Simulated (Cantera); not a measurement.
Cantera with NASA thermochemical tables; ideal gases at 1 bar, condensed phases pure. Values are per mole of reaction as written; species without (g) are pure solids or liquids, kept so even where they would boil at 1 bar. The tables' values for BOCl are old estimates.

Q: Between 1798 and 2198 K, where is each reaction favourable under standard conditions?
- 3 BOCl(g) = 3 B + 3 Cl(g) + O₃(g)
- B₂O₃ + 6 Cl(g) = O₃(g) + 2 BCl₃(g)

A: 
- 3 BOCl(g) = 3 B + 3 Cl(g) + O₃(g): ΔG° is 1352 kJ at 1798 K and 1320 kJ at 2198 K; it stays positive (K < 1). ΔH° is 1505 kJ and ΔS° 84 J/K at 2198 K.
- B₂O₃ + 6 Cl(g) = O₃(g) + 2 BCl₃(g): ΔG° is 387 kJ at 1798 K and 520 kJ at 2198 K; it stays positive (K < 1). ΔH° is -214 kJ and ΔS° -334 J/K at 2198 K.
